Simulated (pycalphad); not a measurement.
All values are pycalphad results on the COST 507 light-alloy database (1999) (1 atm), not direct measurements. No gas phase is included, though pure Mg would boil below 1377 °C. The data set is of 1999 and partly superseded. Diffusion is slow at the low end, where real alloys seldom reach equilibrium.

Task: How does the equilibrium phase assembly of Mg-2.557Si-24.07Cu (wt.%) change on cooling from 1377 °C to 77 °C?

Result: 
```tsv
T (°C)	phases above	phases below
591.8	LIQUID	LIQUID + MG2SI
540.3	LIQUID + MG2SI	HCP_A3 + LIQUID + MG2SI
478.4	HCP_A3 + LIQUID + MG2SI	CUMG2 + HCP_A3 + MG2SI
```
Changes were sought between steps of 50 K, so a narrower field can be missed.

Database names, with the compositions (at.%) that they take in these runs: MG2SI: Mg 67 Si 33; CUMG2: Mg 67 Cu 33. HCP_A3 is hcp.
